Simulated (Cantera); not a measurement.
A perfectly stirred reactor is fed with C2H6 : O2 : N2 = 0.0048 : 0.013 : 1 (molar parts), equivalence ratio 1.3, at 1000000 Pa; it is held at 925 K, and followed from long to short residence time.

Computed with Cantera and GRI-Mech 3.0 (53 species, 325 reactions).

Problem. Predict: x(C2H6) at τ = 6.90 s; x(O2) at τ = 6.90 s; x(CH3) at τ = 6.90 s; x(C2H6) at τ = 77.0 ms; x(O2) at τ = 77.0 ms.

Solution. 
```json
{
 "x(C2H6) at τ = 6.90 s": "0.000155",
 "x(O2) at τ = 6.90 s": "0.000343",
 "x(CH3) at τ = 6.90 s": "5.02e-8",
 "x(C2H6) at τ = 77.0 ms": "0.00472",
 "x(O2) at τ = 77.0 ms": "0.0128"
}
```
